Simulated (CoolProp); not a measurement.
The fluid at 460.24 K and 0.286 MPa is throttled through a valve to 0.0545 MPa with no heat exchange. The same conditions are run with several fluids, on thermodynamics alone (safety and materials aside).

Computed with CoolProp (reference Helmholtz-energy equation of state of each fluid (oxygen: Schmidt 1985; R141b: Lemmon 2006; hydrogen sulfide: Lemmon 2006; propylene: Lemmon 2013; acetone: Lemmon 2006)).

Q: Rank oxygen, R141b, hydrogen sulfide, propylene, acetone by temperature change (K), highest first.

A: oxygen (-0.2), propylene (-1.2), hydrogen sulfide (-1.5), R141b (-2.3), acetone (-3.9)

| fluid | final density (kg/m³) |
|---|---|
| oxygen | 0.456 |
| R141b | 1.68 |
| hydrogen sulfide | 0.488 |
| propylene | 0.602 |
| acetone | 0.840 |

Above 300 K oxygen's equation is extrapolated.
